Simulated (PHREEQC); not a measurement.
Model water analysis in mg/kgw, 20 °C, pH 6.57, pe 11.5:

| constituent | mg/kgw |
|---|---|
| Na | 62.4 |
| K | 1.5 |
| Ca | 52.6 |
| Mg | 26.3 |
| Cl | 188 |
| S(6) as SO4 | 82.2 |
| Alkalinity as HCO3 | 38.4 |
| Ba | 2.75 |
| Cu(2) | 4.93 |

Valence states are taken as typed.

All values are PHREEQC results (ion-association model, wateq4f.dat), not measurements.

| quantity | before | after |
|---|---|---|
| ionic strength (mol/kgw) | 0.0103 | 0.0103 |
| SO4-2 (mol/kgw) | 0.000705 | 0.000705 |
| CO2 (mol/kgw) | 0.000331 | 0.000157 |
| CaSO4 (mol/kgw) | 7.35e-5 | 7.37e-5 |
| MgSO4 (mol/kgw) | 6.56e-5 | 6.57e-5 |
| Cu+2 (mol/kgw) | 4.32e-5 | 2.89e-5 |
| SI of Cu(OH)2 (Cu(OH)2) | -0.23 | +0.20 |
| SI of Atacamite (Cu2(OH)3Cl) | +0.74 | +1.30 |

Question: Name the change that produced these shifts.
A) pH from 6.57 to 6.87 at the same alkalinity
B) K from 1.5 to 4.5 mg/kgw
C) S(6) from 82.2 to 41.1 mg/kgw

Answer: A, pH from 6.57 to 6.87 at the same alkalinity

No solid was allowed to form. Some of these states are supersaturated (in Barite, Malachite, for instance). The database's constant for dissolved Cu(OH)2 is higher than later reviews accept.
